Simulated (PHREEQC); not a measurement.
PHREEQC input (ion-association model, phreeqc.dat):

```
SOLUTION 1
  temp 15
  units mmol/kgw
  pH 7 charge
  C(4) 11
  K 22
END
```

Output (species under 1e-12 mol/kgw left out):

```
Initial solution 1.

-----------------------------Solution composition------------------------------

	Elements           Molality       Moles

	C(4)              1.100e-02   1.100e-02
	K                 2.200e-02   2.200e-02

----------------------------Description of solution----------------------------

                                       pH  =  11.247      Charge balance
                                       pe  =   4.000
    Specific Conductance (µS/cm,  15°C)  = 2188
                        Density (g/cm³)  =   1.00048
                               Volume (L)  =   1.00105
                        Activity of water  =   0.999
                 Ionic strength (mol/kgw)  =   3.205e-02
                       Mass of water (kg)  =   1.000e+00
                 Total alkalinity (eq/kg)  =   2.200e-02
                       Total CO2 (mol/kg)  =   1.100e-02
                       Temperature (°C)  =  15.00
                  Electrical balance (eq)  =  -6.253e-12
 Percent error, 100*(Cat-|An|)/(Cat+|An|)  =  -0.00
                               Iterations  =   8
                                  Total H  = 1.110143e+02
                                  Total O  = 5.554017e+01

----------------------------Distribution of species----------------------------

                                               Log       Log       Log    mole V
   Species          Molality    Activity  Molality  Activity     Gamma  cm³/mol

   OH-             9.515e-04   8.014e-04    -3.022    -3.096    -0.075     -4.46
   H+              6.478e-12   5.657e-12   -11.189   -11.247    -0.059      0.00
   H2O             5.551e+01   9.994e-01     1.744    -0.000     0.000     18.03
C(4)          1.100e-02
   CO3-2           1.005e-02   5.359e-03    -1.998    -2.271    -0.273     -5.88
   HCO3-           9.515e-04   8.131e-04    -3.022    -3.090    -0.068     23.98
   CO2             1.198e-08   1.207e-08    -7.921    -7.918     0.003     33.93
K             2.200e-02
   K+              2.200e-02   1.855e-02    -1.658    -1.732    -0.074      8.75

------------------------------Saturation indices-------------------------------

  Phase               SI** log IAP   log K(288 K,   1 atm)

  CO2(g)           -6.58     -7.92   -1.34  CO2
  H2(g)           -30.53    -33.60   -3.07  H2
  H2O(g)           -1.77     -0.00    1.77  H2O
  O2(g)           -25.71    -28.52   -2.81  O2

**For a gas, SI = log10(fugacity). Fugacity = pressure * phi / 1 atm.
  For ideal gases, phi = 1.
```

Precipitation was switched off in this run. Species that the database lacks are ignored. Rows of some solids may be left out of the saturation table. The pe isn't typed and stays at its default of 4, so the indices of metals, sulfur and redox gases mean little. Solids whose constants lack an enthalpy keep their 25 °C log K in the table.
